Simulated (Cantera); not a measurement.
Cantera with NASA thermochemical tables; ideal gases at 1 bar, condensed phases pure. Values are per mole of reaction as written; species without (g) are pure solids or liquids, kept so even where they would boil at 1 bar.

3 Ba(OH)2 = 3 Ba + 6 H(g) + 2 O3(g), with ΔH° = 4430.5 kJ and ΔS° = 1031.9 J/K at 300 K.

Task: How far is the shortcut ΔG° ≈ ΔH°(300 K) − T·ΔS°(300 K) from the full temperature-dependent value at 1600, 1700, 1800, 1900, 2000, 2100, 2200, 2300 K?

Result: 
```csv
T (K),shortcut (kJ),full (kJ),difference (kJ),difference in log10 K,condensed phases
1600,2779.4,2900.1,-120.7,3.94,"Ba(OH)2(l), Ba(l)"
1700,2676.2,2811.2,-135.0,4.15,"Ba(OH)2(l), Ba(l)"
1800,2573.0,2722.5,-149.5,4.34,"Ba(OH)2(l), Ba(l)"
1900,2469.8,2634.2,-164.4,4.52,"Ba(OH)2(l), Ba(l)"
2000,2366.6,2546.1,-179.5,4.69,"Ba(OH)2(l), Ba(l)"
2100,2263.4,2458.2,-194.8,4.84,"Ba(OH)2(l), Ba(l)"
2200,2160.2,2370.5,-210.2,4.99,"Ba(OH)2(l), Ba(l)"
2300,2057.0,2282.9,-225.9,5.13,"Ba(OH)2(l), Ba(l)"
```
The shortcut ignores heat capacities and the phase changes listed.
